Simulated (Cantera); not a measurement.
A perfectly stirred reactor is fed with C2H4 : O2 : N2 = 1 : 4.55 : 17.1 (molar parts), equivalence ratio 0.66, at 101000 Pa; it is adiabatic with a 675 K inlet, and is followed from long to short residence time, starting on the burning branch (τ in s: 0.13, 0.062, 0.03, 0.015, 0.0072, 0.0035, 0.0017, 0.00083, 0.0004, 0.0002, 9.6e-05).

Computed with Cantera and GRI-Mech 3.0 (53 species, 325 reactions). GRI-Mech 3.0 was tuned for natural gas; its chemistry of ethylene as a main component is partial and can be far from experiment.

x: mole fraction; the columns are a selection and need not sum to one.

```json
[
 {"τ (s)": "0.13", "T (K)": "2188", "x C2H4": "9.96e-7", "x O2": "0.0673", "x O": "0.000787", "x H": "0.000132", "x NO": "0.00211"},
 {"τ (s)": "0.062", "T (K)": "2184", "x C2H4": "1.89e-6", "x O2": "0.0677", "x O": "0.000924", "x H": "0.000168", "x NO": "0.00135"},
 {"τ (s)": "0.030", "T (K)": "2174", "x C2H4": "?", "x O2": "0.0682", "x O": "?", "x H": "?", "x NO": "?"},
 {"τ (s)": "0.015", "T (K)": "2159", "x C2H4": "5.50e-6", "x O2": "0.0686", "x O": "0.00159", "x H": "0.000381", "x NO": "0.000567"},
 {"τ (s)": "0.0072", "T (K)": "2134", "x C2H4": "8.92e-6", "x O2": "0.0692", "x O": "0.00229", "x H": "0.000663", "x NO": "0.000353"},
 {"τ (s)": "0.0035", "T (K)": "2099", "x C2H4": "1.42e-5", "x O2": "0.0700", "x O": "0.00328", "x H": "0.00115", "x NO": "0.000213"},
 {"τ (s)": "0.0017", "T (K)": "2054", "x C2H4": "2.29e-5", "x O2": "0.0711", "x O": "0.00459", "x H": "0.00194", "x NO": "0.000125"},
 {"τ (s)": "0.00083", "T (K)": "1999", "x C2H4": "3.79e-5", "x O2": "0.0724", "x O": "0.00614", "x H": "0.00309", "x NO": "7.57e-5"},
 {"τ (s)": "0.00040", "T (K)": "1936", "x C2H4": "6.69e-5", "x O2": "0.0741", "x O": "0.00777", "x H": "0.00459", "x NO": "4.80e-5"},
 {"τ (s)": "0.00020", "T (K)": "1871", "x C2H4": "?", "x O2": "0.0766", "x O": "0.00902", "x H": "?", "x NO": "?"},
 {"τ (s)": "9.6e-5", "T (K)": "1794", "x C2H4": "0.000263", "x O2": "0.0811", "x O": "0.00935", "x H": "0.00725", "x NO": "1.87e-5"}
]
```

**Question.** What belongs in the gaps?

**Answer.** 
- 0.030, x C2H4: 3.35e-6
- 0.030, x O: 0.00118
- 0.030, x H: 0.000241
- 0.030, x NO: 0.000868
- 0.00020, x C2H4: 0.000123
- 0.00020, x H: 0.00611
- 0.00020, x NO: 3.16e-5
